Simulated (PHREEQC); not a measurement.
Predominance of Si at 25 °C: total Si 0.0006 mol/kgw, in an inert sodium salt; pH is set by adding NaOH or an inert acid, and the ionic strength runs from 0.012 to 0.32 mol/kgw over the map. No CO2 enters from the air. The second axis is log10 of total F in mol/kgw; Si is present as Si, under 0.21 atm of O2. The run lets Quartz precipitate or redissolve, and no other solid.  Each point names the form that holds most of the Si.

Model: ion-association model, wateq4f.dat, run in PHREEQC.

```
log total F | pH from 2 to 12 in steps of 0.83
    -1 | CCCCCAAAAABBB
  -1.5 | CCCCAAAAAABBB
    -2 | CCCAAAAAAABBB
  -2.5 | AAAAAAAAAABBB
    -3 | AAAAAAAAAABBB
  -3.5 | AAAAAAAAAABBB
    -4 | AAAAAAAAAABBB
  -4.5 | AAAAAAAAAABBB
    -5 | AAAAAAAAAABBB
  -5.5 | AAAAAAAAAABBB
    -6 | AAAAAAAAAABBB
  -6.5 | AAAAAAAAAABBB
    -7 | AAAAAAAAAABBB
```

Key: A = Quartz (solid), B = H3SiO4-, C = SiF6-2.

Phases and species missing from the database can't appear, and slow reactions may keep a real system off this map. SiF6-2 is the database's only silicon fluoride.
